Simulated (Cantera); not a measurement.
# Silicon oxide and oxynitride deposition: SiCl₄ + N₂O + N₂

Charge: 1 mol SiCl₄, a varied amount of N₂O, 5.6 mol N₂, held at 133 Pa.

These are equilibrium values from Cantera (NASA tables, ideal gas, pure condensed phases), not measurements of a reactor. Candidate condensed phases: Si, SiO₂, Si₂N₂O, Si₃N₄; 23 gas species. The tables' values for SiCl₃ are old estimates. The tables hold silica as quartz up to 1696 K and as liquid above; real silica turns to tridymite and cristobalite and melts near 1996 K. Equilibrium is a limit: real reactors are often held back by kinetics, nucleation or transport.

Problem. Map the stable condensed phases over T = 1325, 1400, 1475, 1550, 1625, 1700, 1775, 1850, 1925, 2000, 2075 K and n(N₂O) in mol = 0.22, 0.35, 0.55, 0.86, 1.3, 2.1, 3.3, 5.1, 8, 12, 19, 30.

Solution. 
```
T in K \ n(N₂O) in mol
         0.22 0.35 0.55 0.86  1.3  2.1  3.3  5.1    8   12   19   30
   2075     A    A    A    A    B    B    B    B    B    B    B    B
   2000     A    A    A    A    B    B    B    B    B    B    B    B
   1925     A    A    A    A    B    B    B    B    B    B    B    B
   1850     A    A    A    A    B    B    B    B    B    B    B    B
   1775     A    A    B    B    B    B    B    B    B    B    B    B
   1700     B    B    B    B    B    B    B    B    B    B    B    B
   1625     B    B    B    B    B    B    B    B    B    B    B    B
   1550     B    B    B    B    B    B    B    B    B    B    B    B
   1475     B    B    B    B    B    B    B    B    B    B    B    B
   1400     B    B    B    B    B    B    B    B    B    B    B    B
   1325     B    B    B    B    B    B    B    B    B    B    B    B
```
A: gas only; B: SiO₂.
